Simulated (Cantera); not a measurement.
Source: NASA polynomial tables (part measured, part estimated), evaluated in Cantera. Values are per mole of reaction as written; species without (g) are pure solids or liquids, kept so even where they would boil at 1 bar.

Fe2(SO4)3 ⇌ Fe2O3 + 3 S + 9 O(g)

```tsv
T (K)	ΔH° (kJ)	ΔS° (J/K)	ΔG° (kJ)	log10 K	condensed phases
300	4000.5	1326.2	3602.6	-627.26	Fe2(SO4)3(s), Fe2O3(s), S(s)
375	4008.8	1350.9	3502.3	-487.83	Fe2(SO4)3(s), Fe2O3(s), S(s)
450	4022.1	1383.7	3399.4	-394.58	Fe2(SO4)3(s), Fe2O3(s), S(l)
525	4030.2	1400.3	3295.0	-327.83	Fe2(SO4)3(s), Fe2O3(s), S(l)
600	…	…	…	…	Fe2(SO4)3(s), Fe2O3(s), S(l)
675	…	…	…	…	Fe2(SO4)3(s), Fe2O3(s), S(l)
750	4045.4	1425.1	2976.6	-207.30	Fe2(SO4)3(s), Fe2O3(s), S(l)
825	4049.2	1429.8	2869.5	-181.68	Fe2(SO4)3(s), Fe2O3(s), S(l)
900	4053.1	1434.5	2762.1	-160.31	Fe2(SO4)3(s), Fe2O3(s), S(l)
975	4056.7	1438.2	2654.4	-142.20	Fe2(SO4)3(s), Fe2O3(s), S(l)
```

Task: Some entries are withheld; supply them.

Result: 
- 600, ΔH° (kJ): 4036.7
- 600, ΔS° (J/K): 1412.0
- 600, ΔG° (kJ): 3189.5
- 600, log10 K: -277.66
- 675, ΔH° (kJ): 4041.5
- 675, ΔS° (J/K): 1419.6
- 675, ΔG° (kJ): 3083.3
- 675, log10 K: -238.59
